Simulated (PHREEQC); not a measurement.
Part of a PHREEQC output (ion-association model, phreeqc.dat) (species under 1e-09 mol/kgw left out):

```
Initial solution 1.

-----------------------------Solution composition------------------------------

	Elements           Molality       Moles

	Cl                1.180e-01   1.180e-01
	Cu(2)             5.900e-02   5.900e-02
	Na                5.200e-01   5.200e-01
	S(6)              2.600e-01   2.600e-01

----------------------------Description of solution----------------------------

                                       pH  =   4.470      Charge balance
                                       pe  =   4.000
    Specific Conductance (µS/cm,  80°C)  = 82016
                        Density (g/cm³)  =   1.00878
                               Volume (L)  =   1.03578
                        Activity of water  =   0.986
                 Ionic strength (mol/kgw)  =   6.789e-01
                       Mass of water (kg)  =   1.000e+00
                 Total alkalinity (eq/kg)  =   1.197e-13
                       Temperature (°C)  =  80.00
                  Electrical balance (eq)  =  -2.051e-12
 Percent error, 100*(Cat-|An|)/(Cat+|An|)  =  -0.00
                               Iterations  =   8
                                  Total H  = 1.110134e+02
                                  Total O  = 5.654672e+01

----------------------------Distribution of species----------------------------

                                               Log       Log       Log    mole V
   Species          Molality    Activity  Molality  Activity     Gamma  cm³/mol

   H+              4.610e-05   3.385e-05    -4.336    -4.470    -0.134      0.00
   OH-             1.299e-08   7.507e-09    -7.886    -8.125    -0.238     -2.64
   H2O             5.551e+01   9.857e-01     1.744    -0.006     0.000     18.54
Cl            1.180e-01
   Cl-             1.056e-01   6.326e-02    -0.976    -1.199    -0.222     18.52
   CuCl+           1.175e-02   7.037e-03    -1.930    -2.153    -0.223     -5.09
   CuCl2           3.378e-04   3.950e-04    -3.471    -3.403     0.068     66.66
   CuCl3-          3.370e-07   2.019e-07    -6.472    -6.695    -0.223     (0)
   CuCl4-2         1.147e-09   1.876e-10    -8.940    -9.727    -0.787     (0)
Cu(2)         5.900e-02
   CuSO4           2.487e-02   2.908e-02    -1.604    -1.536     0.068     16.92
   Cu+2            2.154e-02   4.254e-03    -1.667    -2.371    -0.704    -26.20
   CuCl+           1.175e-02   7.037e-03    -1.930    -2.153    -0.223     -5.09
   CuCl2           3.378e-04   3.950e-04    -3.471    -3.403     0.068     66.66
   Cu2(OH)2+2      2.489e-04   6.750e-05    -3.604    -4.171    -0.567     (0)
   CuOH+           2.068e-06   1.239e-06    -5.684    -5.907    -0.223     (0)
   CuCl3-          3.370e-07   2.019e-07    -6.472    -6.695    -0.223     (0)
   Cu(OH)2         6.447e-08   7.538e-08    -7.191    -7.123     0.068     (0)
   CuCl4-2         1.147e-09   1.876e-10    -8.940    -9.727    -0.787     (0)
Na            5.200e-01
   Na+             4.435e-01   3.036e-01    -0.353    -0.518    -0.165      0.88
   NaSO4-          7.649e-02   4.963e-02    -1.116    -1.304    -0.188     18.08
S(6)          2.600e-01
   SO4-2           1.582e-01   2.429e-02    -0.801    -1.615    -0.814     20.07
   NaSO4-          7.649e-02   4.963e-02    -1.116    -1.304    -0.188     18.08
   CuSO4           2.487e-02   2.908e-02    -1.604    -1.536     0.068     16.92
   HSO4-           4.540e-04   3.276e-04    -3.343    -3.485    -0.142     42.42

------------------------------Saturation indices-------------------------------

  Phase               SI** log IAP   log K(353 K,   1 atm)

  H2(g)           -17.16    -20.29   -3.13  H2
  H2O(g)           -0.34     -0.01    0.33  H2O
  Halite           -3.32     -1.72    1.61  NaCl
  O2(g)           -33.72    -36.82   -3.11  O2

**For a gas, SI = log10(fugacity). Fugacity = pressure * phi / 1 atm.
  For ideal gases, phi = 1.
```

**Question.** What share of the S does its main species hold, and what mean charge does dissolved S carry?

**Answer.** SO4-2 holds 61 % of the S; over all its species the charge per S is -1.51.

This is a speciation only: nothing precipitates in the calculation. Constants without temperature data keep their 25 °C values here. Rows of some solids may be left out of the saturation table. The pe isn't typed and stays at its default of 4, so the indices of metals, sulfur and redox gases mean little. Solids whose constants lack an enthalpy keep their 25 °C log K in the table.
